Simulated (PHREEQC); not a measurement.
2.6 mol of Quartz (SiO2) reacts with 1 kg of water at 25 °C by the database's rate law, with 0.43 m² per mol, salt factor 1. Oxygen is held at 0.21 atm. CO2 is held at log p = -2.5 (atm). No other solid was allowed to form.

Base run: PHREEQC, ion-association model, phreeqc.dat. Each further column changes one thing. The table gives dissolved Si (mol/kgw).

| time (s) | base | surface area ten times larger | temperature from 25 to 40 °C |
|---|---|---|---|
| 1000 | 2.27e-11 | 2.27e-10 | 1.29e-10 |
| 1580 | 3.59e-11 | 3.59e-10 | 2.04e-10 |
| 2510 | 5.70e-11 | 5.70e-10 | 3.25e-10 |
| 6310 | 1.43e-10 | 1.43e-9 | 8.16e-10 |
| 10000 | 2.27e-10 | 2.27e-9 | 1.29e-9 |
| 15800 | 3.59e-10 | 3.59e-9 | 2.04e-9 |
| 39800 | 9.04e-10 | 9.04e-9 | 5.15e-9 |
| 63100 | 1.43e-9 | 1.43e-8 | 8.16e-9 |
| 100000 | 2.27e-9 | 2.27e-8 | 1.29e-8 |
| 158000 | 3.59e-9 | 3.59e-8 | 2.04e-8 |
| 251000 | 5.70e-9 | 5.70e-8 | 3.24e-8 |
| 631000 | 1.43e-8 | 1.43e-7 | 8.16e-8 |
| 1000000 | 2.27e-8 | 2.27e-7 | 1.29e-7 |

 At this temperature some constants are extrapolated from 25 °C, and those without enthalpy data are left unchanged.
